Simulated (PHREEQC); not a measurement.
PHREEQC input (ion-association model, phreeqc.dat):

```
SOLUTION 1
  temp 45
  units mol/kgw
  pH 7 charge
  N(-3) 0.034
  S(6) 0.0019
  K 0.00485
  P 0.00105
END
```

Output:

```
Initial solution 1.

-----------------------------Solution composition------------------------------

	Elements           Molality       Moles

	K                 4.850e-03   4.850e-03
	N(-3)             3.400e-02   3.400e-02
	P                 1.050e-03   1.050e-03
	S(6)              1.900e-03   1.900e-03

----------------------------Description of solution----------------------------

                                       pH  =  10.044      Charge balance
                                       pe  =   4.000
    Specific Conductance (µS/cm,  45°C)  = 1308
                        Density (g/cm³)  =   0.99036
                               Volume (L)  =   1.01081
                        Activity of water  =   0.999
                 Ionic strength (mol/kgw)  =   9.209e-03
                       Mass of water (kg)  =   1.000e+00
                 Total alkalinity (eq/kg)  =   3.400e-02
                       Temperature (°C)  =  45.00
                  Electrical balance (eq)  =  -4.733e-15
 Percent error, 100*(Cat-|An|)/(Cat+|An|)  =  -0.00
                               Iterations  =   9
                                  Total H  = 1.111175e+02
                                  Total O  = 5.551851e+01

----------------------------Distribution of species----------------------------

                                               Log       Log       Log    mole V
   Species          Molality    Activity  Molality  Activity     Gamma  cm³/mol

   OH-             4.958e-04   4.463e-04    -3.305    -3.350    -0.046     -3.69
   H+              9.892e-11   9.033e-11   -10.005   -10.044    -0.039      0.00
   H2O             5.551e+01   9.993e-01     1.744    -0.000     0.000     18.19
H(0)          9.566e-32
   H2              4.783e-32   4.793e-32   -31.320   -31.319     0.001     28.59
K             4.850e-03
   K+              4.787e-03   4.311e-03    -2.320    -2.365    -0.046      9.56
   KSO4-           5.637e-05   5.101e-05    -4.249    -4.292    -0.043     34.41
   KHPO4-          6.389e-06   5.782e-06    -5.195    -5.238    -0.043     36.99
N(-3)         3.400e-02
   NH3             3.244e-02   3.251e-02    -1.489    -1.488     0.001     24.85
   NH4+            1.534e-03   1.376e-03    -2.814    -2.861    -0.047     18.34
   NH4SO4-         2.388e-05   2.153e-05    -4.622    -4.667    -0.045     42.34
O(0)          4.046e-24
   O2              2.023e-24   2.027e-24   -23.694   -23.693     0.001     31.67
P             1.050e-03
   HPO4-2          1.030e-03   6.879e-04    -2.987    -3.162    -0.175      6.05
   PO4-3           1.270e-05   4.993e-06    -4.896    -5.302    -0.405    -24.73
   KHPO4-          6.389e-06   5.782e-06    -5.195    -5.238    -0.043     36.99
   H2PO4-          9.956e-07   9.011e-07    -6.002    -6.045    -0.043     32.76
   H3PO4           1.495e-14   1.498e-14   -13.825   -13.824     0.001     48.25
S(6)          1.900e-03
   SO4-2           1.820e-03   1.215e-03    -2.740    -2.916    -0.176     16.26
   KSO4-           5.637e-05   5.101e-05    -4.249    -4.292    -0.043     34.41
   NH4SO4-         2.388e-05   2.153e-05    -4.622    -4.667    -0.045     42.34
   HSO4-           1.890e-11   1.704e-11   -10.724   -10.768    -0.045     41.23

------------------------------Saturation indices-------------------------------

  Phase               SI** log IAP   log K(318 K,   1 atm)

  H2(g)           -28.19    -31.32   -3.13  H2
  H2O(g)           -1.03     -0.00    1.03  H2O
  NH3(g)           -2.90     -1.49    1.41  NH3
  O2(g)           -20.68    -23.69   -3.01  O2

**For a gas, SI = log10(fugacity). Fugacity = pressure * phi / 1 atm.
  For ideal gases, phi = 1.
```

No solid was allowed to form. Species that the database lacks are ignored. At this temperature some constants are extrapolated from 25 °C, and those without enthalpy data are left unchanged. Rows of some solids may be left out of the saturation table. The pe isn't typed and stays at its default of 4, so the indices of metals, sulfur and redox gases mean little. Solids whose constants lack an enthalpy keep their 25 °C log K in the table.
